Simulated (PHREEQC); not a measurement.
A PHREEQC input (ion-association model, phreeqc.dat):

```
SOLUTION 1
  temp 20
  units g/L
  pH 6.08
  pe 8.6
  Na 9.51
  K 0.00696
  Ca 7.33
  Mg 1.21
  Cl 8.5
  S(6) 2.05 as SO4
  Alkalinity 37.1 as HCO3
  O(0) 0.468
  Ba 0.728
  Pb 0.215
END
USE solution 1
EQUILIBRIUM_PHASES 1
  Gypsum 0 0
  Quartz 0 0.5
  CO2(g) -2 10
END
```

The run finishes without an error or a warning.

Its last state differs from that of the intended input:

```tsv
quantity	as run	intended
pH	8.96	6.55
ionic strength (mol/kgw)	0.699	0.00114
HCO3- (mol/kgw)	0.216	0.000605
CO2 (mol/kgw)	0.000333	0.000391
SO4-2 (mol/kgw)	0.0109	2.06e-5
CaHCO3+ (mol/kgw)	0.0340	1.11e-6
SI of Barite (BaSO4)	+3.96	-0.20
```

### Question
One thing in the input isn't as intended. What explains the difference?

### Answer
This is not unique; one that fits is The fault: the units line changed with the numbers kept. The line should read `units mg/L` where the input has `units g/L`.
